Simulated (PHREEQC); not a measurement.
PHREEQC input (ion-association model, phreeqc.dat):

```
SOLUTION 1
  temp 40
  units mmol/kgw
  pH 7 charge
  Cl 7.3
  Na 7.3
END
USE solution 1
INCREMENTAL_REACTIONS true
KINETICS 1
  Quartz
    -formula SiO2
    -m0 0.032
    -parms 9.9 12
  -steps 10000 5800 9300 14700 23300 36900 58000 93000 147000 233000 369000 580000 930000 1.47e+06 2.33e+06 3.69e+06
  -cvode true
EQUILIBRIUM_PHASES 1
  CO2(g) -3.4 10
  O2(g) -0.68 10
SELECTED_OUTPUT 1
  -reset false
  -pH true
  -pe true
  -ionic_strength true
  -water true
  -kinetic_reactants Quartz
  -totals C Cl Na Si C(-4) C(4)
  -molalities H+ Na+ H4SiO4 Cl- CO3-2 OH- O2 HCO3- CO2 (CO2)2
    NaOH NaCO3- NaHCO3 H3SiO4- H2SiO4-2
  -saturation_indices Quartz SiO2(a) Halite
PRINT
  -reset false
END
```

Selected output (columns that matter, 16 of 16 rows; time (s) added in front):

```
time (s)	pH	Si	m_H+	m_H4SiO4	m_OH-	m_HCO3-	si_Quartz	si_SiO2(a)	k_Quartz	dk_Quartz
10000	5.6577	4.3959e-09	2.388e-06	4.3954e-09	1.4618e-08	2.3657e-06	-4.5859	-5.7617	0.032	-4.3959e-09
15800	5.6577	6.9455e-09	2.388e-06	6.9447e-09	1.4618e-08	2.3657e-06	-4.3873	-5.5631	0.032	-2.5496e-09
25100	5.6577	1.1034e-08	2.388e-06	1.1032e-08	1.4618e-08	2.3657e-06	-4.1863	-5.362	0.032	-4.088e-09
39800	5.6577	1.7495e-08	2.388e-06	1.7493e-08	1.4618e-08	2.3657e-06	-3.9861	-5.1618	0.032	-6.4615e-09
63100	5.6577	2.7736e-08	2.388e-06	2.7733e-08	1.4618e-08	2.3657e-06	-3.786	-4.9617	0.032	-1.0241e-08
100000	5.6577	4.3953e-08	2.388e-06	4.3948e-08	1.4618e-08	2.3657e-06	-3.586	-4.7618	0.032	-1.6217e-08
158000	5.6577	6.9438e-08	2.388e-06	6.943e-08	1.4618e-08	2.3657e-06	-3.3874	-4.5632	0.032	-2.5486e-08
251000	5.6577	1.1029e-07	2.388e-06	1.1028e-07	1.4618e-08	2.3657e-06	-3.1865	-4.3622	0.032	-4.0854e-08
398000	5.6577	1.7484e-07	2.388e-06	1.7482e-07	1.4618e-08	2.3657e-06	-2.9864	-4.1621	0.032	-6.4549e-08
631000	5.6577	2.7709e-07	2.388e-06	2.7705e-07	1.4618e-08	2.3657e-06	-2.7864	-3.9621	0.032	-1.0225e-07
1e+06	5.6577	4.3887e-07	2.388e-06	4.3882e-07	1.4618e-08	2.3657e-06	-2.5867	-3.7624	0.032	-1.6179e-07
1.58e+06	5.6577	6.9285e-07	2.388e-06	6.9276e-07	1.4617e-08	2.3657e-06	-2.3884	-3.5641	0.031999	-2.5397e-07
2.51e+06	5.6577	1.0993e-06	2.3881e-06	1.0992e-06	1.4617e-08	2.3657e-06	-2.1879	-3.3636	0.031999	-4.0644e-07
3.98e+06	5.6577	1.7397e-06	2.3881e-06	1.7395e-06	1.4617e-08	2.3656e-06	-1.9885	-3.1643	0.031998	-6.4045e-07
6.31e+06	5.6576	2.7498e-06	2.3882e-06	2.7495e-06	1.4617e-08	2.3656e-06	-1.7897	-2.9655	0.031997	-1.0101e-06
1e+07	5.6576	4.3371e-06	2.3883e-06	4.3366e-06	1.4616e-08	2.3655e-06	-1.5918	-2.7676	0.031996	-1.5873e-06
```

Complexes and solids missing from the database can't appear. Constants without temperature data keep their 25 °C values here.
